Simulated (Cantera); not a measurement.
## Adiabatic ignition

An adiabatic, constant-pressure homogeneous reactor starts with 4.68 % C2H4, 23.8 % O2, 71.6 % N2, equivalence ratio 0.59, at 1198 K and 300 Torr.

Computed with Cantera and GRI-Mech 3.0 (53 species, 325 reactions). GRI-Mech 3.0 was tuned for natural gas; its chemistry of ethylene as a main component is partial and can be far from experiment.

| t (s) | T (K) | x C2H4 | x O2 | x CH2O | x N2O | x H2O | x C2H6 | x H |
|---|---|---|---|---|---|---|---|---|
| 3.00e-6 | 1198 | 0.0468 | 0.238 | <1e-12 | <1e-12 | <1e-12 | <1e-12 | <1e-12 |
| 8.42e-6 | 1198 | 0.0468 | 0.238 | <1e-12 | <1e-12 | <1e-12 | <1e-12 | <1e-12 |
| 2.36e-5 | 1198 | 0.0468 | 0.238 | 2.67e-12 | <1e-12 | 3.20e-12 | <1e-12 | 2.21e-12 |
| 6.62e-5 | 1198 | 0.0468 | 0.238 | 4.08e-11 | <1e-12 | 6.04e-11 | <1e-12 | 1.87e-11 |
| 0.000186 | 1198 | 0.0468 | 0.238 | 7.73e-9 | <1e-12 | 1.18e-8 | <1e-12 | 2.96e-9 |
| 0.000521 | 2029 | <1e-12 | 0.111 | 2.83e-10 | 1.12e-7 | 0.0700 | <1e-12 | 0.0116 |
| 0.00146 | 2382 | <1e-12 | 0.0984 | 9.02e-12 | 2.12e-7 | 0.0760 | <1e-12 | 0.00508 |
| 0.00410 | 2508 | <1e-12 | 0.0968 | 6.51e-12 | 3.94e-7 | 0.0809 | <1e-12 | 0.00224 |
| 0.0115 | 2507 | <1e-12 | 0.0949 | 6.32e-12 | 4.14e-7 | 0.0813 | <1e-12 | 0.00212 |
| 0.0323 | 2501 | <1e-12 | 0.0921 | 6.13e-12 | 4.48e-7 | 0.0816 | <1e-12 | 0.00204 |
| 0.0906 | 2498 | <1e-12 | 0.0910 | 6.04e-12 | 4.69e-7 | 0.0818 | <1e-12 | 0.00200 |
| 0.254 | 2498 | <1e-12 | 0.0909 | 6.04e-12 | 4.70e-7 | 0.0818 | <1e-12 | 0.00200 |
| 0.713 | 2498 | <1e-12 | 0.0909 | 6.04e-12 | 4.70e-7 | 0.0818 | <1e-12 | 0.00200 |
| 2.00 | 2498 | <1e-12 | 0.0909 | 6.04e-12 | 4.70e-7 | 0.0818 | <1e-12 | 0.00200 |
x: mole fraction; the columns are a selection and need not sum to one.

The time of steepest temperature rise is 0.490 ms and the temperature at 2.00 s is 2498 K. The equilibrium temperature comes out as 2498 K, the x(C2H4) at 2.00 s is <1e-12 (gas-phase equilibrium <1e-12) and the x(O2) at 2.00 s comes out as 0.0909 (gas-phase equilibrium 0.0909). The x(CH2O) at 2.00 s is 6.04e-12 (gas-phase equilibrium 6.04e-12).
